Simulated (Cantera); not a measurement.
Adiabatic ignition

An adiabatic, constant-volume homogeneous reactor starts with 4.76 % C2H4, 20.0 % O2, 75.3 % N2, equivalence ratio 0.72, at 1100 K and 165 Torr.

Detailed kinetics in Cantera: GRI-Mech 3.0 (53 species, 325 reactions). GRI-Mech 3.0 was tuned for natural gas; its chemistry of ethylene as a main component is partial and can be far from experiment.

```
t (s)     T (K)  P (bar)  x C2H4    x O2    x C2H2     x HO2   x CO2  x C2H6
--------  -----  -------  ------  ------  --------  --------  ------  ------
2.00e-6    1100    0.220  0.0476   0.200  3.20e-11    <1e-12  <1e-12  <1e-12
5.97e-6    1100    0.220  0.0476   0.200  9.56e-11    <1e-12  <1e-12  <1e-12
1.78e-5    1100    0.220  0.0476   0.200  2.85e-10    <1e-12  <1e-12  <1e-12
5.33e-5    1100    0.220  0.0476   0.200  8.53e-10    <1e-12  <1e-12  <1e-12
0.000159   1100    0.220  0.0476   0.200   2.55e-9  1.60e-12  <1e-12  <1e-12
0.000476   1100    0.220  0.0476   0.200   7.61e-9  3.14e-11  <1e-12  <1e-12
0.00142    1100    0.220  0.0476   0.200   2.31e-8   1.71e-8  <1e-12  <1e-12
0.00424    2618    0.539  <1e-12  0.0624    <1e-12   5.58e-6  0.0644  <1e-12
0.0127     2629    0.540  <1e-12  0.0576    <1e-12   5.63e-6  0.0661  <1e-12
0.0379     2626    0.540  <1e-12  0.0565    <1e-12   5.53e-6  0.0662  <1e-12
0.113      2626    0.540  <1e-12  0.0565    <1e-12   5.53e-6  0.0662  <1e-12
0.338      2626    0.540  <1e-12  0.0565    <1e-12   5.53e-6  0.0662  <1e-12
1.01       2626    0.540  <1e-12  0.0565    <1e-12   5.53e-6  0.0662  <1e-12
3.01       2626    0.540  <1e-12  0.0565    <1e-12   5.53e-6  0.0662  <1e-12
9.00       2626    0.540  <1e-12  0.0565    <1e-12   5.53e-6  0.0662  <1e-12
```
x: mole fraction; the columns are a selection and need not sum to one.

```json
{
  "time_of_steepest_temperature_rise": "2.85 ms",
  "temperature at 9.00 s": "2626 K",
  "equilibrium_temperature": "2626 K",
  "x(C2H4) at 9.00 s": "<1e-12 (gas-phase equilibrium <1e-12)",
  "x(O2) at 9.00 s": "0.0565 (gas-phase equilibrium 0.0565)",
  "x(C2H2) at 9.00 s": "<1e-12 (gas-phase equilibrium <1e-12)"
}
```
